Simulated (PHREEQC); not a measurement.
# Reverse-osmosis reject: an equilibrium model

Synthetic water in mmol/kgw, 25 °C, pH 6.35, pe 9.8:

```tsv
constituent	mmol/kgw
Na	2.19
K	10.6
Ca	5.02
Mg	0.569
Cl	13.4
S(6)	4.56
Alkalinity (meq/kgw)	0.788
Br	0.242
Ba	0.02
Cd	0.0221
Si	0.0784
Pb	0.00555
```

Na is adjusted to close the charge balance.
Valence states are taken as typed.

Equilibrium calculation in PHREEQC: ion-association model, wateq4f.dat.

```yaml
ionic_strength: 0.0296 mol/kgw
```

| species | molality | activity | log γ |
|---|---|---|---|
| Cl- | 0.0134 | 0.0113 | -0.073 |
| K+ | 0.0105 | 0.00885 | -0.073 |
| Ca+2 | 0.00418 | 0.00225 | -0.269 |
| SO4-2 | 0.00347 | 0.00184 | -0.275 |
| Na+ | 0.00166 | 0.00142 | -0.069 |
| CaSO4 | 0.000821 | 0.000827 | 0.003 |
| HCO3- | 0.000760 | 0.000651 | -0.067 |
| CO2 | 0.000650 | 0.000654 | 0.003 |
| Mg+2 | 0.000459 | 0.000251 | -0.262 |
| Br- | 0.000242 | 0.000206 | -0.070 |
| KSO4- | 0.000134 | 0.000115 | -0.067 |
| MgSO4 | 0.000108 | 0.000108 | 0.003 |
| H4SiO4 | 7.84e-5 | 7.89e-5 | 0.003 |

Precipitation was switched off in this run. Examples of supersaturated solids here: Barite. Others may be too.
